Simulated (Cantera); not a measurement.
Input: 1 mol CHF3, 0.085 mol Si, 0.26 mol H2, at 900 °C and 3.20 Pa.

These are equilibrium values from Cantera (NASA tables, ideal gas, pure condensed phases), not measurements of a reactor. Candidate condensed phases: C, C6H6, C7H8, C8H18, Si, SiC; 113 gas species. Gases not in the tables: C2F6 and larger saturated fluorocarbons. Kinetics and transport are ignored.

Base state: HF 0.804, CF4 0.151, SiF4 0.0450 (mole fractions); condensed: C(graphite).

### Question
What changes in the equilibrium state with this change: CHF3 replaced by CH3F?

### Answer
```csv
species,before,after
H2,<1e-9,0.657
HF,0.804,0.303
SiF4,0.0450,0.0391
CF4,0.151,<1e-9
SiF3,<1e-9,2.19e-5
H,<1e-9,1.69e-5
"C(graphite), mol",0.715,1.000
```
The tables' values for SiF3 are old estimates; treat these amounts as uncertain.
